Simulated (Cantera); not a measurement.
A Cantera script and its output.

```python
import numpy as np
import cantera as ct

gas = ct.Solution("gri30.yaml")


def delay(T, t_max=10):
    gas.TPX = T, 1000000, {'C2H4': 1, 'O2': 7.32, 'N2': 27.5}
    reactor = ct.IdealGasReactor(gas, clone=False)
    net = ct.ReactorNet([reactor])
    net.rtol, net.atol = 1e-8, 1e-16
    while net.time < t_max:
        t_old, T_old = net.time, reactor.T
        net.step()
        if reactor.T > T + 400:  # ignition: a rise of 400 K
            return t_old + (T + 400 - T_old) / (reactor.T - T_old) * (net.time - t_old)
    return np.nan


taus = []
for T in [1150, 1200, 1250, 1300, 1350, 1400, 1450, 1500]:
    taus.append(delay(T))
    print(f"T0 = {T:6g} K   tau = {taus[-1]:.4e} s")
```

Result:

```
T0 =   1150 K   tau = 3.3136e-03 s
T0 =   1200 K   tau = 9.7168e-04 s
T0 =   1250 K   tau = 3.0965e-04 s
T0 =   1300 K   tau = 1.0598e-04 s
T0 =   1350 K   tau = 3.9583e-05 s
T0 =   1400 K   tau = 1.8528e-05 s
T0 =   1450 K   tau = 1.0928e-05 s
T0 =   1500 K   tau = 7.3855e-06 s
```

Detailed kinetics in Cantera: GRI-Mech 3.0 (53 species, 325 reactions). GRI-Mech 3.0 was tuned for natural gas; its chemistry of ethylene as a main component is partial and can be far from experiment.
